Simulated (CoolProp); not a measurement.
A single-stage vapour-compression cycle with the fluid: evaporating at 291.15 K (dew point), condensing at 322.15 K (bubble point), superheat 0 K, subcooling 0 K, compressor efficiency 0.85, no pressure losses. The same conditions are run with several fluids, on thermodynamics alone (safety and materials aside).

Model: reference Helmholtz-energy equation of state of each fluid (R365MFC: Lemmon 2016; acetone: Lemmon 2006; R1234ze(Z): Akasaka 2019; isobutane: Bücker 2006; R143a: Lemmon and Jacobsen 2000; R1123: Akasaka 2020), in CoolProp.

```csv
fluid,cooling COP,pressure ratio,discharge temperature (K),refrigerating effect (kJ/kg),volumetric capacity (kJ/m³)
R365MFC,6.94,3.25,322.2,155,413
acetone,7.37,3.51,341.4,474,262
R1234ze(Z),7.03,2.74,326.1,170,1180
isobutane,6.74,2.35,322.1,259,1930
R143a,5.79,2.15,329.4,114,5360
R1123,4.98,2.08,333.5,91.0,7510
```

The compression ends wet for: R365MFC; isobutane.
